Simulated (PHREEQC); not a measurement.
PHREEQC input (ion-association model, phreeqc.dat):

```
SOLUTION 1
  temp 25
  units mol/kgw
  pH 7 charge
  S(6) 0.00692
  Ca 0.00242
  Na 0.009045
  Cl 4.5e-05
END
```

Output (species under 1e-12 mol/kgw left out):

```
Initial solution 1.

-----------------------------Solution composition------------------------------

	Elements           Molality       Moles

	Ca                2.420e-03   2.420e-03
	Cl                4.500e-05   4.500e-05
	Na                9.045e-03   9.045e-03
	S(6)              6.920e-03   6.920e-03

----------------------------Description of solution----------------------------

                                       pH  =   7.054      Charge balance
                                       pe  =   4.000
    Specific Conductance (µS/cm,  25°C)  = 1394
                        Density (g/cm³)  =   0.99796
                               Volume (L)  =   1.00302
                        Activity of water  =   1.000
                 Ionic strength (mol/kgw)  =   2.031e-02
                       Mass of water (kg)  =   1.000e+00
                 Total alkalinity (eq/kg)  =  -2.419e-19
                       Temperature (°C)  =  25.00
                  Electrical balance (eq)  =  -2.161e-15
 Percent error, 100*(Cat-|An|)/(Cat+|An|)  =  -0.00
                               Iterations  =   4
                                  Total H  = 1.110124e+02
                                  Total O  = 5.553390e+01

----------------------------Distribution of species----------------------------

                                               Log       Log       Log    mole V
   Species          Molality    Activity  Molality  Activity     Gamma  cm³/mol

   OH-             1.324e-07   1.147e-07    -6.878    -6.940    -0.062     -3.98
   H+              9.926e-08   8.823e-08    -7.003    -7.054    -0.051      0.00
   H2O             5.551e+01   9.997e-01     1.744    -0.000     0.000     18.07
Ca            2.420e-03
   Ca+2            1.769e-03   1.037e-03    -2.752    -2.984    -0.232    -17.81
   CaSO4           6.506e-04   6.537e-04    -3.187    -3.185     0.002      7.50
   CaOH+           2.241e-09   1.949e-09    -8.650    -8.710    -0.061     (0)
   CaHSO4+         4.358e-10   3.791e-10    -9.361    -9.421    -0.061     (0)
Cl            4.500e-05
   Cl-             4.500e-05   3.903e-05    -4.347    -4.409    -0.062     18.18
Na            9.045e-03
   Na+             8.888e-03   7.752e-03    -2.051    -2.111    -0.059     -1.32
   NaSO4-          1.575e-04   1.378e-04    -3.803    -3.861    -0.058     14.71
S(6)          6.920e-03
   SO4-2           6.112e-03   3.546e-03    -2.214    -2.450    -0.236     14.93
   CaSO4           6.506e-04   6.537e-04    -3.187    -3.185     0.002      7.50
   NaSO4-          1.575e-04   1.378e-04    -3.803    -3.861    -0.058     14.71
   HSO4-           3.497e-08   3.042e-08    -7.456    -7.517    -0.061     40.38
   CaHSO4+         4.358e-10   3.791e-10    -9.361    -9.421    -0.061     (0)

------------------------------Saturation indices-------------------------------

  Phase               SI** log IAP   log K(298 K,   1 atm)

  Gypsum           -0.85     -5.43   -4.58  CaSO4:2H2O
  H2(g)           -22.16    -25.26   -3.10  H2
  H2O(g)           -1.50     -0.00    1.50  H2O
  Halite           -8.09     -6.52    1.57  NaCl
  O2(g)           -38.97    -41.86   -2.89  O2

**For a gas, SI = log10(fugacity). Fugacity = pressure * phi / 1 atm.
  For ideal gases, phi = 1.
```

Precipitation was switched off in this run. Complexes and solids missing from the database can't appear. Rows of some solids may be left out of the saturation table. The pe isn't typed and stays at its default of 4, so the indices of metals, sulfur and redox gases mean little.
